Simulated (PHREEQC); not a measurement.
PHREEQC input (ion-association model, phreeqc.dat):

```
SOLUTION 1
  temp 25
  units mol/kgw
  pH 7 charge
  F 0.05732
  N(-3) 0.028
  Si 0.00022
  P 0.0005
  Cl 0.000196
END
```

Output (species under 1e-08 mol/kgw left out):

```
Initial solution 1.

-----------------------------Solution composition------------------------------

	Elements           Molality       Moles

	Cl                1.960e-04   1.960e-04
	F                 5.732e-02   5.732e-02
	N(-3)             2.800e-02   2.800e-02
	P                 5.000e-04   5.000e-04
	Si                2.200e-04   2.200e-04

----------------------------Description of solution----------------------------

                                       pH  =   3.094      Charge balance
                                       pe  =   4.000
    Specific Conductance (µS/cm,  25°C)  = 3418
                        Density (g/cm³)  =   0.99784
                               Volume (L)  =   1.00385
                        Activity of water  =   0.999
                 Ionic strength (mol/kgw)  =   2.914e-02
                       Mass of water (kg)  =   1.000e+00
                 Total alkalinity (eq/kg)  =  -3.002e-02
                       Temperature (°C)  =  25.00
                  Electrical balance (eq)  =  -7.752e-18
 Percent error, 100*(Cat-|An|)/(Cat+|An|)  =  -0.00
                               Iterations  =  12
                                  Total H  = 1.111546e+02
                                  Total O  = 5.550822e+01

----------------------------Distribution of species----------------------------

                                               Log       Log       Log    mole V
   Species          Molality    Activity  Molality  Activity     Gamma  cm³/mol

   H+              9.191e-04   8.045e-04    -3.037    -3.094    -0.058      0.00
   H2O             5.551e+01   9.986e-01     1.744    -0.001     0.000     18.07
Cl            1.960e-04
   Cl-             1.960e-04   1.661e-04    -3.708    -3.780    -0.072     18.20
F             5.732e-02
   HF              2.568e-02   2.585e-02    -1.590    -1.588     0.003     12.50
   F-              2.533e-02   2.142e-02    -1.596    -1.669    -0.073     -1.18
   HF2-            2.496e-03   2.125e-03    -2.603    -2.673    -0.070     22.19
   SiF6-2          2.200e-04   1.176e-04    -3.658    -3.930    -0.272     43.10
N(-3)         2.800e-02
   NH4+            2.800e-02   2.349e-02    -1.553    -1.629    -0.076     18.08
   NH3             1.653e-08   1.664e-08    -7.782    -7.779     0.003     24.42
P             5.000e-04
   H2PO4-          4.541e-04   3.894e-04    -3.343    -3.410    -0.067     33.37
   H3PO4           4.581e-05   4.612e-05    -4.339    -4.336     0.003     47.41
   HPO4-2          5.621e-08   3.005e-08    -7.250    -7.522    -0.272      7.23
Si            2.200e-04
   SiF6-2          2.200e-04   1.176e-04    -3.658    -3.930    -0.272     43.10

------------------------------Saturation indices-------------------------------

  Phase               SI** log IAP   log K(298 K,   1 atm)

  Chalcedony       -8.17    -11.72   -3.55  SiO2
  H2(g)           -14.24    -17.34   -3.10  H2
  H2O(g)           -1.50     -0.00    1.50  H2O
  NH3(g)           -9.58     -7.78    1.80  NH3
  O2(g)           -54.81    -57.70   -2.89  O2
  Quartz           -7.74    -11.72   -3.98  SiO2
  SiO2(a)          -9.01    -11.72   -2.71  SiO2

**For a gas, SI = log10(fugacity). Fugacity = pressure * phi / 1 atm.
  For ideal gases, phi = 1.
```

This is a speciation only: nothing precipitates in the calculation. SiF6-2 is the database's only silicon fluoride. Rows of some solids may be left out of the saturation table. The pe isn't typed and stays at its default of 4, so the indices of metals, sulfur and redox gases mean little. The printed conductance leaves out ions that have no diffusion coefficient in the database.
